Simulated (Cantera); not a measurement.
Source: NASA polynomial tables (part measured, part estimated), evaluated in Cantera. Values are per mole of reaction as written; species without (g) are pure solids or liquids, kept so even where they would boil at 1 bar.

2 B + 3 Cl2(g) + 2 NH4Cl ⇌ 2 BN + 8 HCl(g), with ΔH° = -611.2 kJ and ΔS° = 653.8 J/K at 300 K.

Problem. How far is the shortcut ΔG° ≈ ΔH°(300 K) − T·ΔS°(300 K) from the full temperature-dependent value at 448, 498, 548, 598, 648, 698, 748 K?

Solution. 
```json
[
 {"T (K)": "448", "shortcut (kJ)": "-904.1", "full (kJ)": "-902.8", "difference (kJ)": "-1.3", "difference in log10 K": "0.15"},
 {"T (K)": "498", "shortcut (kJ)": "-936.8", "full (kJ)": "-933.8", "difference (kJ)": "-3.0", "difference in log10 K": "0.32"},
 {"T (K)": "548", "shortcut (kJ)": "-969.5", "full (kJ)": "-964.4", "difference (kJ)": "-5.1", "difference in log10 K": "0.49"},
 {"T (K)": "598", "shortcut (kJ)": "-1002.2", "full (kJ)": "-994.8", "difference (kJ)": "-7.4", "difference in log10 K": "0.64"},
 {"T (K)": "648", "shortcut (kJ)": "-1034.9", "full (kJ)": "-1025.0", "difference (kJ)": "-9.8", "difference in log10 K": "0.79"},
 {"T (K)": "698", "shortcut (kJ)": "-1067.6", "full (kJ)": "-1055.1", "difference (kJ)": "-12.5", "difference in log10 K": "0.94"},
 {"T (K)": "748", "shortcut (kJ)": "-1100.3", "full (kJ)": "-1084.8", "difference (kJ)": "-15.4", "difference in log10 K": "1.08"}
]
```
The shortcut ignores the heat-capacity change of the reaction.
